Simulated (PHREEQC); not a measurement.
## Reverse-osmosis reject: speciation

Model water analysis in mg/kgw, 45 °C, pH 7.22:

```csv
constituent,mg/kgw
Na,2080
K,2.11
Ca,192
Mg,47.9
Cl,2790
S(6) as SO4,1310
Alkalinity as HCO3,0.196
Sr,23.6
Li,0.197
```

Cl is adjusted to close the charge balance.
Valence states are taken as typed.

All values are PHREEQC results (Pitzer model, pitzer.dat), not measurements.

No solid was allowed to form.

Problem. Predict the specific conductance.

Solution. specific conductance 15700 µS/cm.

Problem. In which forms is C present?

Solution. HCO3- 91 %, CO2 8.4 % of the C.

Saturation is exceeded, for instance for Celestite; the values hold only as long as no solid forms. Constants without temperature data keep their 25 °C values here.
